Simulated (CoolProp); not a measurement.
The fluid at 475.93 K and 0.127 MPa expands adiabatically to 0.00857 MPa with isentropic efficiency 0.9. The same conditions are run with several fluids, on thermodynamics alone (safety and materials aside).

The numbers come from the reference Helmholtz-energy equation of state of each fluid (octamethylcyclotetrasiloxane (D4): Thol 2015; nitrogen: Span 2000; normal hydrogen: Leachman 2009; carbonyl sulfide: Lemmon 2006; R1123: Akasaka 2020) in CoolProp.

### Question
Rank octamethylcyclotetrasiloxane (D4), nitrogen, normal hydrogen, carbonyl sulfide, R1123 by work (kJ/kg), highest first.

### Answer
normal hydrogen (3320), nitrogen (239), carbonyl sulfide (126), R1123 (103), octamethylcyclotetrasiloxane (D4) (30.7)

| fluid | final temperature (K) | final density (kg/m³) |
|---|---|---|
| octamethylcyclotetrasiloxane (D4) | 456.0 | 0.674 |
| nitrogen | 246.4 | 0.117 |
| normal hydrogen | 245.2 | 0.00847 |
| carbonyl sulfide | 308.2 | 0.201 |
| R1123 | 375.5 | 0.225 |
